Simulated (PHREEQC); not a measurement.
PHREEQC input (ion-association model, phreeqc.dat):

```
SOLUTION 1
  temp 25
  units mol/kgw
  pH 7 charge
  N(5) 0.1665
  Pb 0.045
  Na 0.0765
END
```

Output:

```
Initial solution 1.

-----------------------------Solution composition------------------------------

	Elements           Molality       Moles

	N(5)              1.665e-01   1.665e-01
	Na                7.650e-02   7.650e-02
	Pb                4.500e-02   4.500e-02

----------------------------Description of solution----------------------------

                                       pH  =   4.642      Charge balance
                                       pe  =   4.000
    Specific Conductance (µS/cm,  25°C)  = 13960
                        Density (g/cm³)  =   1.01437
                               Volume (L)  =   1.00693
                        Activity of water  =   0.995
                 Ionic strength (mol/kgw)  =   1.758e-01
                       Mass of water (kg)  =   1.000e+00
                 Total alkalinity (eq/kg)  =  -1.836e-13
                       Temperature (°C)  =  25.00
                  Electrical balance (eq)  =   2.297e-10
 Percent error, 100*(Cat-|An|)/(Cat+|An|)  =   0.00
                               Iterations  =   5
                                  Total H  = 1.110125e+02
                                  Total O  = 5.600575e+01

----------------------------Distribution of species----------------------------

                                               Log       Log       Log    mole V
   Species          Molality    Activity  Molality  Activity     Gamma  cm³/mol

   H+              2.840e-05   2.279e-05    -4.547    -4.642    -0.095      0.00
   OH-             6.162e-10   4.420e-10    -9.210    -9.355    -0.144     -3.55
   H2O             5.551e+01   9.954e-01     1.744    -0.002     0.000     18.07
H(0)          7.065e-21
   H2              3.532e-21   3.678e-21   -20.452   -20.434     0.018     28.61
N(5)          1.665e-01
   NO3-            1.486e-01   1.049e-01    -0.828    -0.979    -0.151     29.87
   PbNO3+          1.787e-02   1.344e-02    -1.748    -1.872    -0.124     (0)
Na            7.650e-02
   Na+             7.650e-02   5.770e-02    -1.116    -1.239    -0.122     -0.97
   NaOH            2.449e-21   2.550e-21   -20.611   -20.593     0.018     (0)
O(0)          0.000e+00
   O2              0.000e+00   0.000e+00   -51.533   -51.515     0.018     30.40
Pb            4.500e-02
   Pb+2            2.708e-02   8.662e-03    -1.567    -2.062    -0.495    -14.68
   PbNO3+          1.787e-02   1.344e-02    -1.748    -1.872    -0.124     (0)
   Pb2OH+3         1.859e-05   1.430e-06    -4.731    -5.845    -1.114     (0)
   PbOH+           9.807e-06   7.375e-06    -5.008    -5.132    -0.124     (0)
   Pb(OH)2         1.203e-10   1.253e-10    -9.920    -9.902     0.018     (0)
   Pb3(OH)4+2      9.741e-12   3.116e-12   -11.011   -11.506    -0.495     (0)
   Pb(OH)3-        8.354e-17   6.283e-17   -16.078   -16.202    -0.124     (0)
   Pb(OH)4-2       1.965e-23   6.285e-24   -22.707   -23.202    -0.495     (0)

------------------------------Saturation indices-------------------------------

  Phase               SI** log IAP   log K(298 K,   1 atm)

  H2(g)           -17.33    -20.43   -3.10  H2
  H2O(g)           -1.50     -0.00    1.50  H2O
  O2(g)           -48.62    -51.52   -2.89  O2
  Pb(OH)2          -0.93      7.22    8.15  Pb(OH)2

**For a gas, SI = log10(fugacity). Fugacity = pressure * phi / 1 atm.
  For ideal gases, phi = 1.
```

Precipitation was switched off in this run. Rows of some solids may be left out of the saturation table. The pe isn't typed and stays at its default of 4, so the indices of metals, sulfur and redox gases mean little. The printed conductance leaves out ions that have no diffusion coefficient in the database.
